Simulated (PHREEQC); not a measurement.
Part of a PHREEQC output (ion-association model, wateq4f.dat) (species under 1e-09 mol/kgw left out):

```
Initial solution 1.

-----------------------------Solution composition------------------------------

	Elements           Molality       Moles

	C(4)              1.500e-03   1.500e-03
	Cl                4.100e-04   4.100e-04
	K                 1.830e-03   1.830e-03
	Na                4.100e-04   4.100e-04

----------------------------Description of solution----------------------------

                                       pH  =   9.628      Charge balance
                                       pe  =   4.000
                        Activity of water  =   1.000
                 Ionic strength (mol/kgw)  =   2.522e-03
                       Mass of water (kg)  =   1.000e+00
                 Total alkalinity (eq/kg)  =   1.830e-03
                       Total CO2 (mol/kg)  =   1.500e-03
                       Temperature (°C)  =  25.00
                  Electrical balance (eq)  =  -3.438e-17
 Percent error, 100*(Cat-|An|)/(Cat+|An|)  =  -0.00
                               Iterations  =   8
                                  Total H  = 1.110137e+02
                                  Total O  = 5.551076e+01

----------------------------Distribution of species----------------------------

                                               Log       Log       Log    mole V
   Species          Molality    Activity  Molality  Activity     Gamma  cm³/mol

   OH-             4.490e-05   4.246e-05    -4.348    -4.372    -0.024     (0)
   H2O             5.551e+01   9.999e-01     1.744    -0.000     0.000     18.07
C(4)          1.500e-03
   HCO3-           1.213e-03   1.149e-03    -2.916    -2.940    -0.024     (0)
   CO3-2           2.840e-04   2.287e-04    -3.547    -3.641    -0.094     (0)
   NaCO3-          1.736e-06   1.645e-06    -5.760    -5.784    -0.024     (0)
   CO2             6.089e-07   6.093e-07    -6.215    -6.215     0.000     (0)
   NaHCO3          2.495e-07   2.497e-07    -6.603    -6.603     0.000     (0)
Cl            4.100e-04
   Cl-             4.100e-04   3.878e-04    -3.387    -3.411    -0.024     (0)
K             1.830e-03
   K+              1.830e-03   1.731e-03    -2.738    -2.762    -0.024     (0)
Na            4.100e-04
   Na+             4.080e-04   3.862e-04    -3.389    -3.413    -0.024     (0)
   NaCO3-          1.736e-06   1.645e-06    -5.760    -5.784    -0.024     (0)
   NaHCO3          2.495e-07   2.497e-07    -6.603    -6.603     0.000     (0)

------------------------------Saturation indices-------------------------------

  Phase               SI** log IAP   log K(298 K,   1 atm)

  CO2(g)           -4.75     -6.22   -1.47  CO2
  H2(g)           -27.26    -30.41   -3.15  H2
  H2O(g)           -1.51     -0.00    1.51  H2O
  Halite           -8.41     -6.82    1.58  NaCl
  Nahcolite        -5.80     -6.35   -0.55  NaHCO3
  Natron           -9.16    -10.47   -1.31  Na2CO3:10H2O
  O2(g)           -28.68    -31.57   -2.89  O2
  Thermonatrite   -10.59    -10.47    0.12  Na2CO3:H2O
  Trona           -16.02    -16.82   -0.80  NaHCO3:Na2CO3:2H2O

**For a gas, SI = log10(fugacity). Fugacity = pressure * phi / 1 atm.
  For ideal gases, phi = 1.
```

Problem. What share of the C does its main species hold, and what mean charge does dissolved C carry?

Solution. HCO3- holds 81 % of the C; over all its species the charge per C is -1.19.

No solid was allowed to form. Species that the database lacks are ignored. Rows of some solids may be left out of the saturation table. The pe isn't typed and stays at its default of 4, so the indices of metals, sulfur and redox gases mean little.
